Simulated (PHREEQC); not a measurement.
PHREEQC input (ion-association model, wateq4f.dat):

```
SOLUTION 1
  temp 20
  units mol/kgw
  pH 7 charge
  N(5) 0.3
  Ni 0.15
  Cl 0.01
  Na 0.01
  S(6) 0.00096
  Mn(2) 0.00096
  C(4) 1 CO2(g) -3.5
END
```

Output:

```
Initial solution 1.

-----------------------------Solution composition------------------------------

	Elements           Molality       Moles

	C(4)              1.891e-05   1.891e-05  Equilibrium with CO2(g)
	Cl                1.000e-02   1.000e-02
	Mn(2)             9.600e-04   9.600e-04
	N(5)              3.000e-01   3.000e-01
	Na                1.000e-02   1.000e-02
	Ni                1.500e-01   1.500e-01
	S(6)              9.600e-04   9.600e-04

----------------------------Description of solution----------------------------

                                       pH  =   5.133      Charge balance
                                       pe  =   4.000
                        Activity of water  =   0.992
                 Ionic strength (mol/kgw)  =   4.596e-01
                       Mass of water (kg)  =   1.000e+00
                 Total alkalinity (eq/kg)  =   3.047e-10
                       Total CO2 (mol/kg)  =   1.891e-05
                       Temperature (°C)  =  20.00
                  Electrical balance (eq)  =   6.441e-10
 Percent error, 100*(Cat-|An|)/(Cat+|An|)  =   0.00
                               Iterations  =  11
                                  Total H  = 1.110125e+02
                                  Total O  = 5.641010e+01

----------------------------Distribution of species----------------------------

                                               Log       Log       Log    mole V
   Species          Molality    Activity  Molality  Activity     Gamma  cm³/mol

   H+              9.582e-06   7.364e-06    -5.019    -5.133    -0.114      0.00
   OH-             1.426e-09   9.146e-10    -8.846    -9.039    -0.193     (0)
   H2O             5.551e+01   9.920e-01     1.744    -0.003     0.000     18.05
C(4)          1.891e-05
   CO2             1.115e-05   1.239e-05    -4.953    -4.907     0.046     (0)
   NiHCO3+         5.606e-06   4.112e-06    -5.251    -5.386    -0.135     (0)
   NiCO3           1.136e-06   1.263e-06    -5.945    -5.899     0.046     (0)
   HCO3-           9.920e-07   6.929e-07    -6.003    -6.159    -0.156     (0)
   MnHCO3+         2.130e-08   1.466e-08    -7.672    -7.834    -0.162     (0)
   NaHCO3          2.497e-09   2.776e-09    -8.603    -8.557     0.046     (0)
   MnCO3           6.720e-11   7.470e-11   -10.173   -10.127     0.046     (0)
   CO3-2           1.665e-11   3.962e-12   -10.779   -11.402    -0.624     (0)
   NaCO3-          5.824e-13   4.067e-13   -12.235   -12.391    -0.156     (0)
   Ni(CO3)2-2      3.004e-14   8.696e-15   -13.522   -14.061    -0.538     (0)
Cl            1.000e-02
   Cl-             9.094e-03   5.926e-03    -2.041    -2.227    -0.186     (0)
   NiCl+           8.725e-04   6.400e-04    -3.059    -3.194    -0.135     (0)
   NiCl2           1.239e-05   1.377e-05    -4.907    -4.861     0.046     (0)
   MnCl+           8.329e-06   5.730e-06    -5.079    -5.242    -0.162     (0)
   MnCl2           1.333e-08   1.482e-08    -7.875    -7.829     0.046     (0)
   MnCl3-          3.517e-11   2.419e-11   -10.454   -10.616    -0.162     (0)
H(0)          7.266e-22
   H2              3.633e-22   4.039e-22   -21.440   -21.394     0.046     (0)
Mn(2)         9.600e-04
   Mn+2            9.189e-04   2.373e-04    -3.037    -3.625    -0.588     (0)
   Mn(NO3)2        2.999e-05   3.334e-05    -4.523    -4.477     0.046     (0)
   MnCl+           8.329e-06   5.730e-06    -5.079    -5.242    -0.162     (0)
   MnSO4           2.766e-06   3.074e-06    -5.558    -5.512     0.046     (0)
   MnHCO3+         2.130e-08   1.466e-08    -7.672    -7.834    -0.162     (0)
   MnCl2           1.333e-08   1.482e-08    -7.875    -7.829     0.046     (0)
   MnOH+           7.892e-10   5.429e-10    -9.103    -9.265    -0.162     (0)
   MnCO3           6.720e-11   7.470e-11   -10.173   -10.127     0.046     (0)
   MnCl3-          3.517e-11   2.419e-11   -10.454   -10.616    -0.162     (0)
   Mn(OH)3-        1.337e-23   9.195e-24   -22.874   -23.036    -0.162     (0)
N(5)          3.000e-01
   NO3-            2.999e-01   1.868e-01    -0.523    -0.729    -0.206     (0)
   Mn(NO3)2        2.999e-05   3.334e-05    -4.523    -4.477     0.046     (0)
Na            1.000e-02
   Na+             9.996e-03   7.124e-03    -2.000    -2.147    -0.147     (0)
   NaSO4-          3.973e-06   2.775e-06    -5.401    -5.557    -0.156     (0)
   NaHCO3          2.497e-09   2.776e-09    -8.603    -8.557     0.046     (0)
   NaCO3-          5.824e-13   4.067e-13   -12.235   -12.391    -0.156     (0)
Ni            1.500e-01
   Ni+2            1.485e-01   4.299e-02    -0.828    -1.367    -0.538     (0)
   NiCl+           8.725e-04   6.400e-04    -3.059    -3.194    -0.135     (0)
   NiSO4           5.793e-04   6.440e-04    -3.237    -3.191     0.046     (0)
   NiCl2           1.239e-05   1.377e-05    -4.907    -4.861     0.046     (0)
   NiHCO3+         5.606e-06   4.112e-06    -5.251    -5.386    -0.135     (0)
   NiCO3           1.136e-06   1.263e-06    -5.945    -5.899     0.046     (0)
   NiOH+           7.623e-07   5.591e-07    -6.118    -6.253    -0.135     (0)
   Ni(SO4)2-2      1.002e-08   2.900e-09    -7.999    -8.538    -0.538     (0)
   Ni(OH)2         7.018e-11   7.801e-11   -10.154   -10.108     0.046     (0)
   Ni(CO3)2-2      3.004e-14   8.696e-15   -13.522   -14.061    -0.538     (0)
   Ni(OH)3-        1.433e-16   1.051e-16   -15.844   -15.978    -0.135     (0)
O(0)          0.000e+00
   O2              0.000e+00   0.000e+00   -51.287   -51.241     0.046     (0)
S(6)          9.600e-04
   NiSO4           5.793e-04   6.440e-04    -3.237    -3.191     0.046     (0)
   SO4-2           3.738e-04   8.026e-05    -3.427    -4.095    -0.668     (0)
   NaSO4-          3.973e-06   2.775e-06    -5.401    -5.557    -0.156     (0)
   MnSO4           2.766e-06   3.074e-06    -5.558    -5.512     0.046     (0)
   HSO4-           7.664e-08   5.164e-08    -7.116    -7.287    -0.171     (0)
   Ni(SO4)2-2      1.002e-08   2.900e-09    -7.999    -8.538    -0.538     (0)

------------------------------Saturation indices-------------------------------

  Phase               SI** log IAP   log K(293 K,   1 atm)

  Birnessite      -18.70     24.90   43.60  MnO2
  Bunsenite        -3.85      8.90   12.75  NiO
  CO2(g)           -3.50     -4.91   -1.41  CO2
  H2(g)           -18.27    -21.39   -3.13  H2
  H2O(g)           -1.65     -0.00    1.64  H2O
  Halite           -5.94     -4.37    1.57  NaCl
  Hausmannite     -24.11     38.18   62.29  Mn3O4
  Manganite        -9.57     15.77   25.34  MnOOH
  Mirabilite       -7.07     -8.42   -1.35  Na2SO4:10H2O
  MnCl2:4H2O      -10.59     -8.09    2.49  MnCl2:4H2O
  MnSO4           -10.58     -7.72    2.86  MnSO4
  Morenosite       -3.09     -5.49   -2.40  NiSO4:7H2O
  Nahcolite        -7.71     -8.31   -0.59  NaHCO3
  Natron          -14.22    -15.73   -1.51  Na2CO3:10H2O
  Ni(OH)2          -1.53      8.89   10.42  Ni(OH)2
  Ni4(OH)6SO4     -10.79     21.21   32.00  Ni4(OH)6SO4
  Nsutite         -17.66     24.90   42.56  MnO2
  O2(g)           -48.39    -51.24   -2.85  O2
  Pyrochroite      -8.57      6.63   15.20  Mn(OH)2
  Pyrolusite      -17.29     24.90   42.19  MnO2
  Retgersite       -3.43     -5.48   -2.05  NiSO4:6H2O
  Rhodochrosite    -3.91    -15.03  -11.11  MnCO3
  Rhodochrosite(d)  -4.64    -15.03  -10.39  MnCO3
  Thenardite       -8.22     -8.39   -0.17  Na2SO4
  Thermonatrite   -15.86    -15.70    0.16  Na2CO3:H2O
  Trona           -23.44    -24.01   -0.57  NaHCO3:Na2CO3:2H2O

**For a gas, SI = log10(fugacity). Fugacity = pressure * phi / 1 atm.
  For ideal gases, phi = 1.
```

No solid was allowed to form. Complexes and solids missing from the database can't appear. Rows of some solids may be left out of the saturation table. The pe isn't typed and stays at its default of 4, so the indices of metals, sulfur and redox gases mean little.
